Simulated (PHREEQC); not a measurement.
Part of a PHREEQC output (ion-association model, wateq4f.dat) (species under 1e-09 mol/kgw left out):

```
Initial solution 1.

-----------------------------Solution composition------------------------------

	Elements           Molality       Moles

	Cd                3.800e-01   3.800e-01
	Cl                9.305e-01   9.305e-01
	K                 1.700e-01   1.700e-01
	Ni                2.600e-04   2.600e-04

----------------------------Description of solution----------------------------

                                       pH  =   4.971      Charge balance
                                       pe  =   4.000
                        Activity of water  =   0.985
                 Ionic strength (mol/kgw)  =   4.178e-01
                       Mass of water (kg)  =   1.000e+00
                 Total alkalinity (eq/kg)  =   1.606e-15
                       Temperature (°C)  =  80.00
                  Electrical balance (eq)  =   2.109e-13
 Percent error, 100*(Cat-|An|)/(Cat+|An|)  =   0.00
                               Iterations  =   8
                                  Total H  = 1.110125e+02
                                  Total O  = 5.550623e+01

----------------------------Distribution of species----------------------------

                                               Log       Log       Log    mole V
   Species          Molality    Activity  Molality  Activity     Gamma  cm³/mol

   H+              1.423e-05   1.068e-05    -4.847    -4.971    -0.124      0.00
   OH-             3.645e-08   2.252e-08    -7.438    -7.647    -0.209     (0)
   H2O             5.551e+01   9.848e-01     1.744    -0.007     0.000     18.54
Cd            3.800e-01
   CdCl+           1.818e-01   1.280e-01    -0.740    -0.893    -0.153     (0)
   CdCl2           1.236e-01   1.361e-01    -0.908    -0.866     0.042     (0)
   CdCl3-          5.279e-02   3.714e-02    -1.277    -1.430    -0.153     (0)
   Cd+2            2.177e-02   5.336e-03    -1.662    -2.273    -0.611     (0)
   CdOHCl          1.190e-05   1.311e-05    -4.924    -4.883     0.042     (0)
   CdOH+           1.819e-06   1.280e-06    -5.740    -5.893    -0.153     (0)
   Cd2OH+3         4.439e-07   1.877e-08    -6.353    -7.727    -1.374     (0)
Cl            9.305e-01
   Cl-             3.431e-01   2.150e-01    -0.465    -0.668    -0.203     (0)
   CdCl+           1.818e-01   1.280e-01    -0.740    -0.893    -0.153     (0)
   CdCl2           1.236e-01   1.361e-01    -0.908    -0.866     0.042     (0)
   CdCl3-          5.279e-02   3.714e-02    -1.277    -1.430    -0.153     (0)
   NiCl+           3.816e-05   2.685e-05    -4.418    -4.571    -0.153     (0)
   NiCl2           1.904e-05   2.096e-05    -4.720    -4.679     0.042     (0)
   CdOHCl          1.190e-05   1.311e-05    -4.924    -4.883     0.042     (0)
K             1.700e-01
   K+              1.700e-01   1.066e-01    -0.770    -0.972    -0.203     (0)
Ni            2.600e-04
   Ni+2            2.028e-04   4.971e-05    -3.693    -4.304    -0.611     (0)
   NiCl+           3.816e-05   2.685e-05    -4.418    -4.571    -0.153     (0)
   NiCl2           1.904e-05   2.096e-05    -4.720    -4.679     0.042     (0)
   NiOH+           2.352e-08   1.655e-08    -7.628    -7.781    -0.153     (0)

------------------------------Saturation indices-------------------------------

  Phase               SI** log IAP   log K(353 K,   1 atm)

  Bunsenite        -4.09      5.63    9.72  NiO
  Cd(gamma)       -21.79    -10.27   11.52  Cd
  Cd(OH)2          -5.99      7.66   13.65  Cd(OH)2
  Cd(OH)2(a)       -3.70      7.66   11.36  Cd(OH)2
  CdCl2            -2.42     -3.61   -1.19  CdCl2
  CdCl2:2.5H2O     -1.88     -3.62   -1.74  CdCl2:2.5H2O
  CdCl2:H2O        -1.70     -3.61   -1.92  CdCl2:H2O
  CdMetal         -21.71    -10.27   11.44  Cd
  CdOHCl           -0.65      2.02    2.67  CdOHCl
  H2(g)           -17.94    -21.29   -3.35  H2
  H2O(g)           -0.32     -0.01    0.31  H2O
  Monteponite      -3.28      7.66   10.94  CdO
  Ni(OH)2          -8.65      5.63   14.28  Ni(OH)2
  O2(g)           -31.72    -34.82   -3.11  O2

**For a gas, SI = log10(fugacity). Fugacity = pressure * phi / 1 atm.
  For ideal gases, phi = 1.
```

Question: What share of the Cd does its main species hold, and what mean charge does dissolved Cd carry?

Answer: CdCl+ holds 48 % of the Cd; over all its species the charge per Cd is 0.45.

Precipitation was switched off in this run. Species that the database lacks are ignored. Constants without temperature data keep their 25 °C values here. Rows of some solids may be left out of the saturation table. The pe isn't typed and stays at its default of 4, so the indices of metals, sulfur and redox gases mean little. Solids whose constants lack an enthalpy keep their 25 °C log K in the table.
